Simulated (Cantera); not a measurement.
Cantera run, input and output.

```python
import numpy as np
import cantera as ct

gas = ct.Solution("gri30.yaml")
gas.TPX = 498, 13332, {'C2H4': 1, 'O2': 2.5, 'N2': 9.4}
flame = ct.FreeFlame(gas, width=0.16)
flame.set_refine_criteria(ratio=3, slope=0.08, curve=0.16)
flame.transport_model = "mixture-averaged"
flame.solve(loglevel=0, auto=True)
z, T = flame.grid, flame.T
thick = (T[-1] - T[0]) / np.gradient(T, z).max()
show = ['C2H4', 'O2', 'H2', 'CH2O', 'N2O', 'H2O']
print(f"laminar burning velocity  {flame.velocity[0] * 100:.3f} cm/s")
print(f"burnt temperature         {T[-1]:.1f} K")
print(f"thermal thickness         {thick * 1e3:.4f} mm")
print(f"grid points               {len(z)}")
z0 = z[flame.heat_release_rate.argmax()]
print(f"{'z/mm':>9s}{'T/K':>9s}{'u/(m/s)':>9s}" + "".join(f"{s:>11s}" for s in show))
rows = []
for k in (-3, -2, -1.5, -1, -0.5, -0.25, 0, 0.25, 0.5, 1, 2, 4, 8):
    zz = z0 + k * thick
    rows.append([k * thick, np.interp(zz, z, T), np.interp(zz, z, flame.velocity),
                 *(np.interp(zz, z, flame.X[gas.species_index(s)]) for s in show)])
    print(f"{rows[-1][0] * 1e3:9.3f}{rows[-1][1]:9.1f}{rows[-1][2]:9.3f}" + "".join(f"{x:11.3e}" for x in rows[-1][3:]))
```

Result:

```
laminar burning velocity  233.238 cm/s
burnt temperature         2385.5 K
thermal thickness         1.5822 mm
grid points               161
     z/mm      T/K  u/(m/s)       C2H4         O2         H2       CH2O        N2O        H2O
   -4.747    498.0    2.333  7.750e-02  1.938e-01  2.201e-04  1.190e-08  2.017e-16  8.039e-07
   -3.164    498.1    2.335  7.744e-02  1.936e-01  1.024e-03  4.064e-07  7.596e-15  1.616e-05
   -2.373    499.2    2.344  7.731e-02  1.932e-01  2.608e-03  4.981e-06  1.170e-13  1.345e-04
   -1.582    510.5    2.407  7.676e-02  1.917e-01  6.685e-03  5.766e-05  2.194e-12  1.199e-03
   -0.791    799.1    3.849  6.500e-02  1.680e-01  1.871e-02  1.285e-03  2.161e-10  2.185e-02
   -0.396   1239.1    6.113  4.053e-02  1.259e-01  2.696e-02  1.707e-03  1.296e-09  5.230e-02
    0.000   1660.4    8.380  1.312e-02  7.933e-02  3.155e-02  8.063e-04  4.316e-09  8.193e-02
    0.396   1916.6    9.782  1.763e-03  4.658e-02  2.939e-02  2.612e-04  7.575e-09  1.004e-01
    0.791   2009.0   10.272  1.054e-04  2.950e-02  2.518e-02  5.576e-05  9.839e-09  1.083e-01
    1.582   2040.5   10.397  1.510e-07  1.824e-02  2.245e-02  5.276e-07  1.110e-08  1.093e-01
    3.164   2057.5   10.435  2.317e-12  1.428e-02  2.376e-02  1.299e-10  1.017e-08  1.052e-01
    6.329   2071.6   10.485  3.161e-18  1.319e-02  2.441e-02  5.314e-11  9.913e-09  1.040e-01
   12.658   2091.2   10.567  3.966e-24  1.268e-02  2.422e-02  5.391e-11  1.024e-08  1.050e-01
```

Cantera simulation using GRI-Mech 3.0 (53 species, 325 reactions); the numbers are that mechanism's predictions, not measurements. GRI-Mech 3.0 was tuned for natural gas; its chemistry of ethylene as a main component is partial and can be far from experiment. Burning velocities carry a grid error of a few per cent, more on coarse grids.
